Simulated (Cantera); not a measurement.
Cantera with NASA thermochemical tables; ideal gases at 1 bar, condensed phases pure. Values are per mole of reaction as written; species without (g) are pure solids or liquids, kept so even where they would boil at 1 bar. TiO: taken at fixed stoichiometry.

NO2(g) + 2 Ti3O5 = N(g) + 6 TiO2, with ΔH° = -311.7 kJ and ΔS° = -43.7 J/K at 300 K.

**Question.** How far is the shortcut ΔG° ≈ ΔH°(300 K) − T·ΔS°(300 K) from the full temperature-dependent value at 1150, 1250, 1350, 1450, 1550, 1650, 1750 K?

**Answer.** 
```
T (K)  shortcut (kJ)  full (kJ)  difference (kJ)  difference in log10 K
-----  -------------  ---------  ---------------  ---------------------
1150          -261.4     -223.2            -38.2                   1.74
1250          -257.0     -213.5            -43.6                   1.82
1350          -252.7     -203.6            -49.1                   1.90
1450          -248.3     -193.5            -54.8                   1.97
1550          -243.9     -183.2            -60.8                   2.05
1650          -239.6     -172.6            -67.0                   2.12
1750          -235.2     -161.6            -73.6                   2.20
```
The shortcut ignores the heat-capacity change of the reaction.
